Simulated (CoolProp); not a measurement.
The fluid at 259.7 K and 0.112 MPa (liquid) is heated at constant pressure to 314 K. The same conditions are run with several fluids, on thermodynamics alone (safety and materials aside).

The numbers come from the reference Helmholtz-energy equation of state of each fluid (n-hexane: Thol 2019; n-perfluorobutane: Gao 2022; isopentane: Lemmon 2006; R245fa: Akasaka 2015; n-decane: Lemmon 2006) in CoolProp.

Question: Rank n-hexane, n-perfluorobutane, isopentane, R245fa, n-decane by heat (kJ/kg), highest first.

Answer: isopentane (456), R245fa (256), n-perfluorobutane (147), n-hexane (121), n-decane (117)

```json
[
 {"fluid": "n-hexane", "final phase": "liquid", "final density (kg/m³)": "640"},
 {"fluid": "n-perfluorobutane", "final phase": "gas", "final density (kg/m³)": "10.6"},
 {"fluid": "isopentane", "final phase": "gas", "final density (kg/m³)": "3.23"},
 {"fluid": "R245fa", "final phase": "gas", "final density (kg/m³)": "5.95"},
 {"fluid": "n-decane", "final phase": "liquid", "final density (kg/m³)": "714"}
]
```
